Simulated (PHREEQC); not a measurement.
Predominance of Fe at 25 °C: total Fe 1e-06 mol/kgw, in an inert sodium salt; pH is set by adding NaOH or an inert acid, and the ionic strength runs from 0.0011 to 0.58 mol/kgw over the map. No CO2 enters from the air. The second axis is log10 of total S(6) in mol/kgw; Fe is present as Fe(3), under 0.21 atm of O2. Solids allowed: Hematite, Jarosite-Na. Others were left out.  Each point names the form that holds most of the Fe.

The numbers come from PHREEQC with the ion-association model, wateq4f.dat.

```
log total S(6) | pH from 1 to 13 in steps of 0.75
  -0.9 | bbaaaaaaaaaaaaaaa
 -1.23 | bbaaaaaaaaaaaaaaa
 -1.57 | bbaaaaaaaaaaaaaaa
  -1.9 | bbaaaaaaaaaaaaaaa
 -2.23 | cbaaaaaaaaaaaaaaa
 -2.57 | cbaaaaaaaaaaaaaaa
  -2.9 | caaaaaaaaaaaaaaaa
 -3.23 | caaaaaaaaaaaaaaaa
 -3.57 | caaaaaaaaaaaaaaaa
  -3.9 | caaaaaaaaaaaaaaaa
 -4.23 | caaaaaaaaaaaaaaaa
 -4.57 | caaaaaaaaaaaaaaaa
  -4.9 | caaaaaaaaaaaaaaaa
```

Key: a = Hematite (solid), b = FeSO4+, c = Fe+3.

Phases and species missing from the database can't appear, and slow reactions may keep a real system off this map.
